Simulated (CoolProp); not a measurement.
The fluid at 502.53 K and 0.384 MPa is throttled through a valve to 0.2 MPa with no heat exchange. The same conditions are run with several fluids, on thermodynamics alone (safety and materials aside).

Computed with CoolProp (reference Helmholtz-energy equation of state of each fluid (ethylbenzene: Zhou 2012; hexamethyldisiloxane (MM): Thol 2016; ethanol: Schroeder 2014; acetone: Lemmon 2006)).

Question: Rank ethylbenzene, hexamethyldisiloxane (MM), ethanol, acetone by temperature change (K), highest first.

Answer: hexamethyldisiloxane (MM) (-1.9), ethanol (-2.1), acetone (-2.3), ethylbenzene (-2.9)

```tsv
fluid	final density (kg/m³)
ethylbenzene	5.34
hexamethyldisiloxane (MM)	8.15
ethanol	2.24
acetone	2.84
```
